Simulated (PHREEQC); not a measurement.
TMAH is added in steps, without added water, to 1 kg of water holding 0.077 mol/kgw H3PO4, 0.0055 mol/kgw Na2HPO4 and 0.0044 mol/kgw KCl, at 20 °C. O2 is buffered at 0.21 atm. No CO2 enters from the air. Only these solids could form: Halite.

Base run: PHREEQC, ion-association model, wateq4f.dat. Each further column changes one thing. The table gives H3PO4 (mol/kgw).

| TMAH added (mol) | base | Debye-Hückel limiting law | database phreeqc.dat | metal-ligand complexes left out | Davies equation for every ion |
|---|---|---|---|---|---|
| 0 | 0.0535 | 0.0522 | 0.0535 | 0.0535 | 0.0531 |
| 0.02125 | 0.0404 | 0.0392 | 0.0404 | 0.0404 | 0.0401 |
| 0.0425 | 0.0245 | 0.0237 | 0.0245 | 0.0245 | 0.0243 |
| 0.05312 | 0.0158 | 0.0153 | 0.0158 | 0.0158 | 0.0157 |
| 0.07437 | 2.92e-5 | 3.63e-5 | 2.92e-5 | 2.89e-5 | 2.90e-5 |
| 0.09563 | 2.00e-6 | 2.70e-6 | 2.00e-6 | 1.98e-6 | 1.96e-6 |
| 0.1169 | 4.46e-7 | 6.51e-7 | 4.46e-7 | 4.43e-7 | 4.32e-7 |
| 0.1275 | 1.87e-7 | 2.83e-7 | 1.87e-7 | 1.86e-7 | 1.80e-7 |
| 0.1487 | 5.49e-9 | 8.93e-9 | 5.50e-9 | 5.45e-9 | 5.20e-9 |
| 0.17 | 0 | 1.93e-14 | 0 | 0 | 0 |

(CH3)4N+ isn't in the database: it is added as a free cation with an ion size of 4 Å. H3PO4, which wateq4f.dat lacks, is added to it with the constant of phreeqc.dat. phreeqc.dat and wateq4f.dat share most of their constants, so their agreement is no independent check. Solids allowed in the column 'database phreeqc.dat': Halite, Sylvite.
